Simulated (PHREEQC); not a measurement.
NH3 is added in steps, without added water, to 1 kg of water holding 0.12 mol/kgw HF, 0.25 mol/kgw (CH3)4NF, 0.0001 mol/kgw H2SiF6 and 3.6e-05 mol/kgw H2SO4, at 20 °C. O2 is buffered at 0.21 atm. No CO2 enters from the air. Precipitation was switched off in this run.

Base run: PHREEQC, ion-association model, wateq4f.dat. Each further column changes one thing. The table gives pH.

| NH3 added (mol) | base | temperature from 20 to 90 °C | HF from 0.12 to 0.6 mol/kgw | temperature from 20 to 30 °C | solids may form |
|---|---|---|---|---|---|
| 0 | 3.52 | 4.02 | ? | 3.58 | 3.52 |
| 0.027 | 3.70 | ? | 2.85 | 3.76 | 3.70 |
| 0.054 | 3.91 | 4.46 | 2.91 | 3.98 | 3.91 |
| 0.081 | 4.20 | 4.78 | 2.98 | 4.28 | 4.20 |
| 0.108 | 4.77 | 5.35 | ? | 4.86 | 4.77 |
| 0.135 | 8.61 | 6.87 | 3.10 | 8.31 | 8.61 |
| 0.162 | 9.07 | 7.31 | 3.17 | 8.77 | 9.07 |
| 0.189 | 9.29 | ? | 3.23 | 8.98 | 9.29 |
| 0.216 | 9.43 | 7.68 | ? | 9.13 | 9.43 |
| 0.243 | 9.54 | 7.78 | 3.37 | 9.24 | 9.54 |
| 0.27 | 9.63 | 7.87 | 3.44 | 9.32 | 9.63 |

Question: Fill in the missing entries.

Answer: 
- 0, HF from 0.12 to 0.6 mol/kgw: 2.78
- 0.027, temperature from 20 to 90 °C: 4.22
- 0.108, HF from 0.12 to 0.6 mol/kgw: 3.04
- 0.189, temperature from 20 to 90 °C: 7.53
- 0.216, HF from 0.12 to 0.6 mol/kgw: 3.30

(CH3)4N+ isn't in the database: it is added as a free cation with an ion size of 4 Å. wateq4f.dat counts part of the HF as a dimer, H2F2, which phreeqc.dat doesn't know; its constant is uncertain. SiF6-2 is the database's only silicon fluoride. Constants without temperature data keep their 25 °C values here. Solids allowed in the column 'solids may form': SiO2(a).
